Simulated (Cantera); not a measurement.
A perfectly stirred reactor is fed with CH₂O : O₂ : N₂ = 0.01 : 0.017 : 1 (molar parts), at 9.87 atm; it is held at 1475 K, and followed from long to short residence time.

Detailed kinetics in Cantera: GRI-Mech 3.0 (53 species, 325 reactions).

Q: Predict: x(CH₂O) at τ = 1.60 s; x(O₂) at τ = 1.60 s; x(H₂O₂) at τ = 1.60 s; x(O) at τ = 1.60 s; x(CH₂O) at τ = 28.0 ms; x(O₂) at τ = 28.0 ms; x(H₂O₂) at τ = 28.0 ms; x(O) at τ = 28.0 ms.

A: 
| Quantity | Value |
|---|---|
| x(CH₂O) at τ = 1.60 s | 2.20e-7 |
| x(O₂) at τ = 1.60 s | 0.00682 |
| x(H₂O₂) at τ = 1.60 s | 4.50e-9 |
| x(O) at τ = 1.60 s | 8.46e-7 |
| x(CH₂O) at τ = 28.0 ms | 3.89e-6 |
| x(O₂) at τ = 28.0 ms | 0.00695 |
| x(H₂O₂) at τ = 28.0 ms | 3.58e-8 |
| x(O) at τ = 28.0 ms | 9.62e-6 |
